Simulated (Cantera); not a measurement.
A closed system holds: 1 mol C2H4, 8.5 mol H2, 13 mol N2, 0.034 mol O2, held at 1398 K and 7.35 Torr.

Cantera equilibrium calculation (NASA polynomials, part measured and part estimated; ideal gas, pure solids and liquids). Candidate condensed phases: C, C6H6, C7H8, C8H18, H2O; 136 gas species. Equilibrium is a limit: real reactors are often held back by kinetics, nucleation or transport.

Base state: N2 0.551, H2 0.445, CO 0.00289, HCN 0.000242, H 3.19e-5 (mole fractions); condensed: C(graphite).

Question: What changes in the equilibrium state with this change: pressure from 7.35 Torr to 6150 Torr?

Answer: 
| species | before | after |
|---|---|---|
| N2 | 0.551 | 0.555 |
| H2 | 0.445 | 0.435 |
| CH4 | 8.49e-6 | 0.00677 |
| H2O | 4.77e-8 | 3.87e-5 |
| NH3 | 1.86e-7 | 0.000151 |
| H | 3.19e-5 | 1.09e-6 |
| HCN | 0.000242 | 0.000240 |
| CO | 0.00289 | 0.00287 |
| C(graphite), mol | 1.93 | 1.77 |
